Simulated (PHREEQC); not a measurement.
0.028 g of hydrous ferric oxide (600 m²/g; 0.2 weak and 0.005 strong sites per Fe, Dzombak-Morel constants, diffuse double layer) in 1 kg of water with 0.01 mol/kgw of an inert sodium salt and 3.4e-05 mol/kgw CdCl2, at 25 °C; the pH is set by adding NaOH or the inert anion's acid. Oxygen alone is held at its pressure in air (log pO2 = -0.68). The system is closed to CO2. Nothing may precipitate in this run.

Base run: PHREEQC, ion-association model, wateq4f.dat. Each further column changes one thing. The table gives surface charge σ (C/m²).

```json
[
 {"pH": "3", "base": "0.325", "background salt from 0.01 to 0.001 mol/kgw": "?", "oxide from 0.028 to 0.14 g/kgw": "0.325"},
 {"pH": "3.75", "base": "0.246", "background salt from 0.01 to 0.001 mol/kgw": "?", "oxide from 0.028 to 0.14 g/kgw": "0.246"},
 {"pH": "4.5", "base": "0.160", "background salt from 0.01 to 0.001 mol/kgw": "?", "oxide from 0.028 to 0.14 g/kgw": "0.161"},
 {"pH": "5.25", "base": "0.094", "background salt from 0.01 to 0.001 mol/kgw": "0.041", "oxide from 0.028 to 0.14 g/kgw": "0.094"},
 {"pH": "6", "base": "0.050", "background salt from 0.01 to 0.001 mol/kgw": "0.020", "oxide from 0.028 to 0.14 g/kgw": "0.050"},
 {"pH": "6.75", "base": "0.025", "background salt from 0.01 to 0.001 mol/kgw": "0.009", "oxide from 0.028 to 0.14 g/kgw": "0.025"},
 {"pH": "7.5", "base": "0.012", "background salt from 0.01 to 0.001 mol/kgw": "0.004", "oxide from 0.028 to 0.14 g/kgw": "0.010"},
 {"pH": "8.25", "base": "0.008", "background salt from 0.01 to 0.001 mol/kgw": "0.003", "oxide from 0.028 to 0.14 g/kgw": "0.001"},
 {"pH": "9", "base": "0.005", "background salt from 0.01 to 0.001 mol/kgw": "0.002", "oxide from 0.028 to 0.14 g/kgw": "-0.009"}
]
```

### Question
What belongs in the gaps?

### Answer

- 3, background salt from 0.01 to 0.001 mol/kgw: 0.255
- 3.75, background salt from 0.01 to 0.001 mol/kgw: 0.146
- 4.5, background salt from 0.01 to 0.001 mol/kgw: 0.081

The oxide is taken as insoluble; below pH 4 it would dissolve.
